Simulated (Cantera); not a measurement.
Cantera with NASA thermochemical tables; ideal gases at 1 bar, condensed phases pure. Values are per mole of reaction as written; species without (g) are pure solids or liquids, kept so even where they would boil at 1 bar.

S + 3 MgF2 ⇌ 3 Mg(g) + SF6(g), with ΔH° = 2593.5 kJ and ΔS° = 533.4 J/K at 300 K.

Problem. How far is the shortcut ΔG° ≈ ΔH°(300 K) − T·ΔS°(300 K) from the full temperature-dependent value at 350, 425, 500, 575, 650, 725, 800, 875, 950 K?

Solution. 
```csv
T (K),shortcut (kJ),full (kJ),difference (kJ),difference in log10 K,condensed phases
350,2406.8,2407.0,-0.2,0.03,"S(s), MgF2(s)"
425,2366.8,2368.2,-1.4,0.17,"S(l), MgF2(s)"
500,2326.8,2330.4,-3.6,0.38,"S(l), MgF2(s)"
575,2286.8,2293.4,-6.6,0.60,"S(l), MgF2(s)"
650,2246.8,2257.0,-10.2,0.82,"S(l), MgF2(s)"
725,2206.8,2221.1,-14.3,1.03,"S(l), MgF2(s)"
800,2166.8,2185.7,-18.9,1.23,"S(l), MgF2(s)"
875,2126.8,2150.7,-23.9,1.43,"S(l), MgF2(s)"
950,2086.8,2116.1,-29.3,1.61,"S(l), MgF2(s)"
```
The shortcut ignores heat capacities and the phase changes listed.
